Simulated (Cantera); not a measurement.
Mixture: C₂H₄ : O₂ : N₂ = 1 : 1.67 : 11 (molar parts), equivalence ratio 1.8, at 110000 Pa, adiabatic and at constant volume. Ignition delay is the time to a rise of 400 K.

Model: GRI-Mech 3.0 (53 species, 325 reactions), integrated in Cantera. GRI-Mech 3.0 was tuned for natural gas; its chemistry of ethylene as a main component is partial and can be far from experiment. Where the delays flatten at high temperature, the 400 K rule measures the pace of heat release, not the induction time.

**Question.** What does this change do: pressure from 110000 Pa to 1000000 Pa?

**Answer.** 
```json
[
 {"quantity": "delay at 1148 K", "before": "2.72 ms", "after": "4.42 ms"},
 {"quantity": "delay at 1298 K", "before": "0.120 ms", "after": "0.111 ms"},
 {"quantity": "delay at 1448 K", "before": "41.8 µs", "after": "9.20 µs"},
 {"quantity": "delay at 1598 K", "before": "22.7 µs", "after": "3.31 µs"},
 {"quantity": "delay at 1748 K", "before": "14.5 µs", "after": "1.86 µs"},
 {"quantity": "apparent activation energy between 1598 and 1748 K", "before": "69 kJ/mol", "after": "89 kJ/mol"}
]
```
